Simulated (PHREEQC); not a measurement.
HNO3 is added in steps, without added water, to 1 kg of water holding 0.00011 mol PbCl2, 0.0012 mol HBF4 and 4.2e-05 mol Na2SO4, at 20 °C. Oxygen alone is held at its pressure in air (log pO2 = -0.68). The system is closed to CO2. The run lets PbF2, Matlockite, Pb(OH)2, Anglesite, Cotunnite, Laurionite, Larnakite, Halite, Mirabilite precipitate or redissolve, and no other solid.

Base run: PHREEQC, ion-association model, wateq4f.dat. Each further column changes one thing. The table gives HSO4- (mol/kgw).

| HNO3 added (mol) | base | HBF4 from 0.0012 to 0.00108 mol/kgw | diluted 100-fold with water | PbCl2 left out | no solid may form |
|---|---|---|---|---|---|
| 0 | 4.00e-6 | ___ | 1.60e-9 | 4.19e-6 | 4.00e-6 |
| 0.001375 | 6.16e-6 | 5.97e-6 | ___ | 6.41e-6 | 6.16e-6 |
| 0.00275 | 8.22e-6 | 8.05e-6 | ___ | 8.50e-6 | 8.22e-6 |
| 0.004125 | 1.01e-5 | 9.92e-6 | ___ | 1.04e-5 | 1.01e-5 |
| 0.0055 | 1.17e-5 | ___ | 1.10e-7 | 1.20e-5 | 1.17e-5 |
| 0.006875 | 1.31e-5 | 1.30e-5 | ___ | 1.34e-5 | 1.31e-5 |
| 0.00825 | 1.44e-5 | 1.43e-5 | 1.41e-7 | 1.47e-5 | 1.44e-5 |
| 0.009625 | 1.55e-5 | 1.55e-5 | 1.53e-7 | 1.58e-5 | 1.55e-5 |
| 0.011 | 1.66e-5 | 1.65e-5 | 1.64e-7 | 1.68e-5 | 1.66e-5 |

Q: Some entries are withheld; supply them.

A: 
- 0, HBF4 from 0.0012 to 0.00108 mol/kgw: 3.78e-6
- 0.001375, diluted 100-fold with water: 3.94e-8
- 0.00275, diluted 100-fold with water: 6.80e-8
- 0.004125, diluted 100-fold with water: 9.10e-8
- 0.0055, HBF4 from 0.0012 to 0.00108 mol/kgw: 1.16e-5
- 0.006875, diluted 100-fold with water: 1.27e-7

Real BF4- forms and hydrolyses slowly; the run takes it at equilibrium. Solids allowed in the column 'PbCl2 left out': Mirabilite.
